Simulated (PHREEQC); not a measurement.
PHREEQC input (ion-association model, phreeqc.dat):

```
SOLUTION 1
  temp 5
  units mmol/kgw
  pH 7 charge
  K 1.1
  N(5) 54
  Al 18
  C(4) 10
END
```

Output (species under 1e-12 mol/kgw left out):

```
Initial solution 1.

-----------------------------Solution composition------------------------------

	Elements           Molality       Moles

	Al                1.800e-02   1.800e-02
	C(4)              1.000e-02   1.000e-02
	K                 1.100e-03   1.100e-03
	N(5)              5.400e-02   5.400e-02

----------------------------Description of solution----------------------------

                                       pH  =   4.652      Charge balance
                                       pe  =   4.000
    Specific Conductance (µS/cm,   5°C)  = 3030
                        Density (g/cm³)  =   1.00320
                               Volume (L)  =   1.00113
                        Activity of water  =   0.999
                 Ionic strength (mol/kgw)  =   1.063e-01
                       Mass of water (kg)  =   1.000e+00
                 Total alkalinity (eq/kg)  =   1.100e-03
                       Total CO2 (mol/kg)  =   1.000e-02
                       Temperature (°C)  =   5.00
                  Electrical balance (eq)  =   9.725e-14
 Percent error, 100*(Cat-|An|)/(Cat+|An|)  =   0.00
                               Iterations  =  10
                                  Total H  = 1.110136e+02
                                  Total O  = 5.568934e+01

----------------------------Distribution of species----------------------------

                                               Log       Log       Log    mole V
   Species          Molality    Activity  Molality  Activity     Gamma  cm³/mol

   H+              2.692e-05   2.227e-05    -4.570    -4.652    -0.082      0.00
   OH-             1.095e-10   8.358e-11    -9.960   -10.078    -0.118     -5.17
   H2O             5.551e+01   9.986e-01     1.744    -0.001     0.000     18.02
Al            1.800e-02
   Al+3            1.707e-02   3.093e-03    -1.768    -2.510    -0.742    -39.85
   AlOH+2          9.090e-04   3.538e-04    -3.041    -3.451    -0.410    -26.46
   Al(OH)2+        2.189e-05   1.729e-05    -4.660    -4.762    -0.102     (0)
   Al(OH)3         2.056e-08   2.107e-08    -7.687    -7.676     0.011     (0)
   Al(OH)4-        1.975e-09   1.537e-09    -8.704    -8.813    -0.109     (0)
C(4)          1.000e-02
   CO2             9.824e-03   1.007e-02    -2.008    -1.997     0.011     33.37
   HCO3-           1.741e-04   1.375e-04    -3.759    -3.862    -0.102     22.92
   (CO2)2          8.646e-07   8.860e-07    -6.063    -6.053     0.011     66.74
   CO3-2           4.425e-10   1.723e-10    -9.354    -9.764    -0.410     -7.52
K             1.100e-03
   K+              1.100e-03   8.423e-04    -2.959    -3.075    -0.116      8.33
N(5)          5.400e-02
   NO3-            5.400e-02   4.075e-02    -1.268    -1.390    -0.122     27.05

------------------------------Saturation indices-------------------------------

  Phase               SI** log IAP   log K(278 K,   1 atm)

  Al(OH)3(a)       -0.75     11.45   12.20  Al(OH)3
  CO2(g)           -0.81     -2.00   -1.19  CO2
  Gibbsite          2.13     11.45    9.31  Al(OH)3
  H2(g)           -17.33    -20.36   -3.03  H2
  H2O(g)           -2.06     -0.00    2.06  H2O
  O2(g)           -55.86    -58.58   -2.71  O2

**For a gas, SI = log10(fugacity). Fugacity = pressure * phi / 1 atm.
  For ideal gases, phi = 1.
```

Precipitation was switched off in this run. The solution is supersaturated, for example in Gibbsite (slow to form), so a real one may precipitate; this is no full list. Complexes and solids missing from the database can't appear. Away from 25 °C the constants follow the database's enthalpies or fits; those with neither stay at their 25 °C values. Rows of some solids may be left out of the saturation table. The pe isn't typed and stays at its default of 4, so the indices of metals, sulfur and redox gases mean little. Solids whose constants lack an enthalpy keep their 25 °C log K in the table.
